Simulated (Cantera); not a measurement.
A freely propagating, adiabatic, planar premixed flame of C₂H₆ : O₂ : N₂ = 1 : 3.18 : 12 (molar parts), unburnt at 600 K and 1.00 bar; mixture-averaged transport, grid criteria slope 0.08 and curve 0.16, no radiation.

Model: GRI-Mech 3.0 (53 species, 325 reactions), integrated in Cantera. Burning velocities carry a grid error of a few per cent, more on coarse grids.

Predict: laminar burning velocity; thermal thickness; peak x(H₂O₂); peak x(H); peak x(HCO).

laminar burning velocity: 141 cm/s
thermal thickness: 0.286 mm
peak x(H₂O₂): 6.21e-5
peak x(H): 0.0121
peak x(HCO): 0.000106
